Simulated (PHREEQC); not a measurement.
0.038 g of hydrous ferric oxide (600 m²/g; 0.2 weak and 0.005 strong sites per Fe, Dzombak-Morel constants, diffuse double layer) in 1 kg of water with 0.005 mol/kgw of an inert sodium salt and 9.6e-06 mol CdCl2 and 2.5e-05 mol NaF, at 25 °C; the pH is set by adding NaOH or the inert anion's acid. Oxygen alone is held at its pressure in air (log pO2 = -0.68). The system is closed to CO2. No solid was allowed to form.

Base run: PHREEQC, ion-association model, wateq4f.dat. Each further column changes one thing. The table gives Cd sorbed (%).

| pH | base | no electrostatic term (-no_edl) | background salt from 0.005 to 0.0005 mol/kgw | oxide from 0.038 to 0.19 g/kgw |
|---|---|---|---|---|
| 4 | 0.0 | 0.0 | 0.0 | 0.0 |
| 4.67 | 0.0 | 0.1 | 0.0 | 0.1 |
| 6 | 3.8 | 10.9 | 3.9 | 16.4 |
| 6.67 | 17.3 | 25.9 | 17.6 | 63.4 |
| 7.33 | 34.5 | 57.1 | 35.9 | 93.8 |
| 8.67 | 98.5 | 96.3 | 98.8 | 100.0 |
| 9.33 | 99.9 | 98.0 | 99.9 | 100.0 |
| 10 | 100.0 | 97.3 | 100.0 | 100.0 |
| 11.33 | 100.0 | 43.3 | 100.0 | 100.0 |
| 12 | 100.0 | 19.0 | 100.0 | 100.0 |

 In at least one series the solution becomes supersaturated in solids that the run did not let form, among them Cd(OH)2.
